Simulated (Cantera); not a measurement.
Input (Python, Cantera) and output of one run.

```python
import numpy as np
import cantera as ct

gas_names = """
    C CF CF2 CF3 CF4 CH CHF3 CH2 CH2F2 CH3 CH3F CH4 C2 C2F2 C2F4 C2H C2HF C2H2,acetylene C2H2,vinylidene
    C2H3,vinyl C2H4 C2H5 C2H6 C3 C3H3,propargyl C3H4,allene C3H4,propyne C3H4,cyclo- C3H5,allyl
    C3H6,propylene C3H6,cyclo- C3H7,n-propyl C3H7,i-propyl C3H8 C4 C4H2 C4H4,1,3-cyclo- C4H6,butadiene
    C4H6,2-butyne C4H6,cyclo- C4H8,1-butene C4H8,cis2-buten C4H8,tr2-butene C4H8,isobutene C4H8,cyclo-
    C4H9,n-butyl C4H9,i-butyl C4H9,s-butyl C4H9,t-butyl C4H10,isobutane C4H10,n-butane C5 C5H6,1,3cyclo-
    C5H8,cyclo- C5H10,1-pentene C5H10,cyclo- C5H11,pentyl C5H11,t-pentyl C5H12,n-pentane C5H12,i-pentane
    CH3C(CH3)2CH3 C6H2 C6H5,phenyl C6H6 C6H10,cyclo- C6H12,1-hexene C6H12,cyclo- C6H13,n-hexyl
    C7H7,benzyl C7H8 C7H14,1-heptene C7H15,n-heptyl C7H16,n-heptane C8H8,styrene C8H10,ethylbenz
    C8H16,1-octene C8H17,n-octyl C8H18,isooctane C8H18,n-octane C9H19,n-nonyl C10H8,naphthale
    C10H21,n-decyl C12H9,o-bipheny C12H10,bipheny F F2 H HF H2 H2F2 H3F3 H4F4 H5F5 H6F6 H7F7
""".split()
cond_names = """
    C(gr) C6H6(L) C7H8(L) C8H18(L),n-octa
""".split()


def load(file, names, dense=False):
    # The tables refer to 1 bar. Condensed volumes are neglected.
    table = {s.name: s for s in ct.Species.list_from_file(file)}
    out = []
    for n in names:
        d = dict(table[n].input_data)
        d["thermo"] = dict(d["thermo"], **{"reference-pressure": 1e5})
        if dense:
            d["equation-of-state"] = {"model": "constant-volume", "density": "1e6 g/cm^3"}
        out.append(ct.Species.from_dict(d))
    return out


gas = ct.Solution(thermo="ideal-gas", species=load("nasa_gas.yaml", gas_names))
cond = {s.name: ct.Solution(thermo="fixed-stoichiometry", species=[s], name=s.name)
        for s in load("nasa_condensed.yaml", cond_names, dense=True)}
atoms = {
    'CH2F2': {'C': 1, 'H': 2, 'F': 2},
    'F2': {'F': 2},
}
top_T = {'C(gr)': 4500}  # K; cautious upper limits of use, not melting points


def equilibrate(T, P, feed):
    n = {}
    for name, mol in feed.items():
        for a, k in atoms[name].items():
            n[a] = n.get(a, 0.0) + k * mol
    gas.TPX = T, P, n
    mass = sum(n.values()) * gas.mean_molecular_weight
    gas.equilibrate("TP")
    valid = [c for c in cond.values() if c.min_temp <= T <= top_T.get(c.name, c.max_temp)]
    mix = ct.Mixture([(gas, mass / gas.mean_molecular_weight)] + [(c, 0.0) for c in valid])
    mix.T, mix.P = T, P
    mix.equilibrate("TP", solver="vcs", rtol=1e-11, max_steps=5000)
    return mix


results = []
feed = {'CH2F2': 1, 'F2': 0.054}  # mol
P = 29  # Pa
for T in [948, 1098, 1248, 1398, 1548, 1698, 1848, 1998, 2148, 2298, 2448, 2598, 2748, 2898]:
    mix = equilibrate(T, P, feed)
    results.append((T, P, feed, dict(zip(mix.species_names, mix.species_moles))))
    x = sorted(zip(gas.X, gas.species_names), reverse=True)
    print(f"T = {T:g} K  P = {P:g} Pa  gas = {mix.phase_moles(0):.4g} mol")
    print("   x: " + "  ".join(f"{s} {v:.3e}" for v, s in x if v > 0.0001))
    print("   condensed (mol): " + ("  ".join(f"{mix.phase(i).name} {mix.phase_moles(i):.4g}"
          for i in range(1, mix.n_phases) if mix.phase_moles(i) > 1e-12) or "none"))
```

Result:

```
T = 948 K  P = 29 Pa  gas = 2.027 mol
   x: HF 9.867e-01  CF4 1.332e-02
   condensed (mol): C(gr) 0.973
T = 1098 K  P = 29 Pa  gas = 2.027 mol
   x: HF 9.867e-01  CF4 1.332e-02
   condensed (mol): C(gr) 0.973
T = 1248 K  P = 29 Pa  gas = 2.027 mol
   x: HF 9.867e-01  CF4 1.332e-02
   condensed (mol): C(gr) 0.973
T = 1398 K  P = 29 Pa  gas = 2.027 mol
   x: HF 9.866e-01  CF4 1.328e-02
   condensed (mol): C(gr) 0.973
T = 1548 K  P = 29 Pa  gas = 2.029 mol
   x: HF 9.859e-01  CF4 1.285e-02  F 6.566e-04  CF2 5.694e-04
   condensed (mol): C(gr) 0.9727
T = 1698 K  P = 29 Pa  gas = 2.039 mol
   x: HF 9.809e-01  CF4 1.013e-02  F 5.438e-03  CF2 3.417e-03
   condensed (mol): C(gr) 0.9722
T = 1848 K  P = 29 Pa  gas = 2.073 mol
   x: HF 9.646e-01  F 2.403e-02  CF2 8.593e-03  CF4 2.643e-03
   condensed (mol): C(gr) 0.9764
T = 1998 K  P = 29 Pa  gas = 2.098 mol
   x: HF 9.531e-01  F 4.199e-02  CF2 4.565e-03  CF 1.930e-04
   condensed (mol): C(gr) 0.9899
T = 2148 K  P = 29 Pa  gas = 2.107 mol
   x: HF 9.484e-01  F 4.893e-02  CF2 1.368e-03  H 8.355e-04  CF 4.473e-04
   condensed (mol): C(gr) 0.9961
T = 2298 K  P = 29 Pa  gas = 2.121 mol
   x: HF 9.365e-01  F 5.560e-02  H 6.284e-03  CF 9.198e-04  CF2 4.723e-04  H2 1.249e-04
   condensed (mol): C(gr) 0.9966
T = 2448 K  P = 29 Pa  gas = 2.174 mol
   x: HF 8.901e-01  F 7.698e-02  H 2.876e-02  CF 2.134e-03  C3 7.497e-04  H2 6.051e-04  CF2 2.833e-04  C 2.765e-04
   condensed (mol): C(gr) 0.9888
T = 2598 K  P = 29 Pa  gas = 2.326 mol
   x: HF 7.746e-01  F 1.256e-01  H 8.233e-02  C3 7.420e-03  CF 5.478e-03  C 2.097e-03  H2 1.356e-03  C2 6.966e-04  CF2 2.687e-04  C2H 1.161e-04
   condensed (mol): C(gr) 0.9256
T = 2748 K  P = 29 Pa  gas = 2.789 mol
   x: HF 5.464e-01  F 1.962e-01  H 1.666e-01  C3 5.671e-02  CF 1.276e-02  C 1.273e-02  C2 5.481e-03  H2 1.745e-03  C2H 5.378e-04  C5 4.511e-04  CF2 2.604e-04
   condensed (mol): C(gr) 0.4126
T = 2898 K  P = 29 Pa  gas = 3.422 mol
   x: HF 3.195e-01  F 2.810e-01  H 2.613e-01  C3 7.064e-02  C 3.758e-02  CF 1.533e-02  C2 1.197e-02  H2 1.519e-03  C2H 6.095e-04  C5 3.240e-04  CF2 1.367e-04  C4 1.038e-04
   condensed (mol): none
```

These are equilibrium values from Cantera (NASA tables, ideal gas, pure condensed phases), not measurements of a reactor. Gases not in the tables: C2F6 and larger saturated fluorocarbons.
